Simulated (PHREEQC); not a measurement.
Part of a PHREEQC output (ion-association model, phreeqc.dat) (species under 1e-09 mol/kgw left out):

```
Initial solution 1.

-----------------------------Solution composition------------------------------

	Elements           Molality       Moles

	C(4)              4.381e-02   4.381e-02  Equilibrium with CO2(g)
	Na                4.000e-02   4.000e-02

----------------------------Description of solution----------------------------

                                       pH  =   7.309      Charge balance
                                       pe  =   4.000
    Specific Conductance (µS/cm,  20°C)  = 2910
                        Density (g/cm³)  =   1.00069
                               Volume (L)  =   1.00284
                        Activity of water  =   0.999
                 Ionic strength (mol/kgw)  =   3.941e-02
                       Mass of water (kg)  =   1.000e+00
                 Total alkalinity (eq/kg)  =   4.000e-02
                       Total CO2 (mol/kg)  =   4.381e-02
                       Temperature (°C)  =  20.00
                  Electrical balance (eq)  =  -1.619e-13
 Percent error, 100*(Cat-|An|)/(Cat+|An|)  =  -0.00
                               Iterations  =   8
                                  Total H  = 1.110523e+02
                                  Total O  = 5.563376e+01

----------------------------Distribution of species----------------------------

                                               Log       Log       Log    mole V
   Species          Molality    Activity  Molality  Activity     Gamma  cm³/mol

   OH-             1.682e-07   1.393e-07    -6.774    -6.856    -0.082     -4.14
   H+              5.678e-08   4.908e-08    -7.246    -7.309    -0.063      0.00
   H2O             5.551e+01   9.986e-01     1.744    -0.001     0.000     18.05
C(4)          4.381e-02
   HCO3-           3.923e-02   3.306e-02    -1.406    -1.481    -0.074     24.52
   CO2             3.879e-03   3.914e-03    -2.411    -2.407     0.004     34.19
   NaHCO3          6.263e-04   6.320e-04    -3.203    -3.199     0.004      1.80
   CO3-2           5.624e-05   2.837e-05    -4.250    -4.547    -0.297     -5.11
   NaCO3-          1.615e-05   1.350e-05    -4.792    -4.870    -0.078     -1.21
   (CO2)2          2.352e-07   2.373e-07    -6.629    -6.625     0.004     68.37
Na            4.000e-02
   Na+             3.936e-02   3.303e-02    -1.405    -1.481    -0.076     -1.52
   NaHCO3          6.263e-04   6.320e-04    -3.203    -3.199     0.004      1.80
   NaCO3-          1.615e-05   1.350e-05    -4.792    -4.870    -0.078     -1.21

------------------------------Saturation indices-------------------------------

  Phase               SI** log IAP   log K(293 K,   1 atm)

  CO2(g)           -1.00     -2.41   -1.41  CO2	 Pressure   0.1 atm, phi 0.999
  H2(g)           -22.66    -25.75   -3.09  H2
  H2O(g)           -1.63     -0.00    1.63  H2O
  O2(g)           -39.68    -42.53   -2.85  O2

**For a gas, SI = log10(fugacity). Fugacity = pressure * phi / 1 atm.
  For ideal gases, phi = 1.
```

Q: What share of the C does its main species hold, and what mean charge does dissolved C carry?

A: HCO3- holds 90 % of the C; over all its species the charge per C is -0.90.

Precipitation was switched off in this run. Complexes and solids missing from the database can't appear. Rows of some solids may be left out of the saturation table. The pe isn't typed and stays at its default of 4, so the indices of metals, sulfur and redox gases mean little.
